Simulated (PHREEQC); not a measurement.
Predominance of As at 25 °C: total As 7e-06 mol/kgw, in an inert sodium salt; pH is set by adding NaOH or an inert acid, and the ionic strength runs from 0.10 to 0.24 mol/kgw over the map. No CO2 enters from the air. The second axis is pe, inside the stability field of water, with full redox equilibrium. Only these solids could form: Arsenolite, As_native.  Each point names the form that holds most of the As.

Computed with PHREEQC (ion-association model, wateq4f.dat).

### Question
At pe = -5.5, how does the predominant form change with pH (grid from 6 to 13, step 1)?

### Answer
As_native (solid) at pH 6 to 7; H3AsO3 (aq) at pH 8 to 9; H2AsO3- at pH 10; HAsO4-2 at pH 11; AsO4-3 at pH 12 to 13.

### Question
At pe = 9.5, how does the predominant form change with pH (grid from 1 to 10, step 1)?

### Answer
H3AsO4 (aq) at pH 1 to 2; H2AsO4- at pH 3 to 6; HAsO4-2 at pH 7 to 10.

Phases and species missing from the database can't appear, and slow reactions may keep a real system off this map.
